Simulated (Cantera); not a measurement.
Input (Python, Cantera) and output of one run.

```python
import numpy as np
import cantera as ct

gas_names = """
    C CN CO CO2 C2 CCN CNC C2N2 C2O C3 C3O2 C4 C4N2 C5 N NCO NO NO2 NO3 N2 N2O O O2 O3 Si SiC SiC2 SiN
    SiO SiO2 Si2 Si2C Si2N Si3
""".split()
cond_names = """
    C(gr) Si(cr) Si(L) SiC(b) SiO2(Lqz) SiO2(hqz) SiO2(L) Si2N2O(s) Si3N4(a)
""".split()


# ... load() reads the species with a 1 bar reference pressure and builds the phases ...
atoms = {
    'SiC': {'Si': 1, 'C': 1},
    'CO2': {'C': 1, 'O': 2},
    'N2': {'N': 2},
}
top_T = {'C(gr)': 4500, 'SiC(b)': 3050, 'Si2N2O(s)': 2100, 'Si3N4(a)': 2400}  # K; cautious upper limits of use, not melting points


# ... equilibrate(T, P, feed) seeds the gas with the atoms and calls Mixture.equilibrate('TP', solver="vcs", rtol=1e-11, max_steps=5000) ...
results = []
T = 1723  # K
P = 1.3  # Pa
for m in [0.062, 0.087, 0.12, 0.17, 0.24, 0.33, 0.47, 0.65]:
    feed = {'SiC': 1, 'CO2': m, 'N2': 120}  # mol
    mix = equilibrate(T, P, feed)
    results.append((T, P, feed, dict(zip(mix.species_names, mix.species_moles))))

top = {s: max(r[3][s] / sum(r[3][g] for g in gas_names) for r in results) for s in gas_names}
cols = sorted((s for s in top if top[s] > 1e-05), key=lambda s: -top[s])[:9]
seen = [c for c in cond_names if any(r[3].get(c, 0) > 1e-12 for r in results)]
print("log10 of partial pressures in bar; condensed amounts in mol")
print(f"{'n(CO2)':>10s}" + "".join(f"{s[:9]:>10s}" for s in cols + seen))
for T, P, feed, n in results:
    ng = sum(n[g] for g in gas_names)
    print(f"{feed['CO2']:10.4g}" + "".join(f"{np.log10(max(n[s] / ng * P / 1e5, 1e-99)):10.3f}" for s in cols)
          + "".join(f"{n.get(c, 0):10.4g}" for c in seen))
```

It prints:

```
log10 of partial pressures in bar; condensed amounts in mol
    n(CO2)        N2        CO        Si       SiO      Si2C      SiC2     C(gr)    SiC(b)
     0.062    -4.887    -7.875    -7.785   -10.231    -9.946    -9.826   0.09044     0.844
     0.087    -4.887    -7.728    -7.785   -10.084    -9.946    -9.826   0.06595    0.8437
      0.12    -4.887    -7.588    -7.785    -9.944    -9.946    -9.826   0.03361    0.8433
      0.17    -4.888    -7.438    -7.746    -9.715    -9.906    -9.866         0    0.8278
      0.24    -4.889    -7.291    -7.607    -9.290    -9.767   -10.004         0    0.7611
      0.33    -4.890    -7.157    -7.484    -8.911    -9.645   -10.127         0    0.6778
      0.47    -4.891    -7.010    -7.358    -8.512    -9.518   -10.253         0    0.5547
      0.65    -4.893    -6.879    -7.256    -8.176    -9.416   -10.356         0     0.408
```

Cantera equilibrium calculation (NASA polynomials, part measured and part estimated; ideal gas, pure solids and liquids).
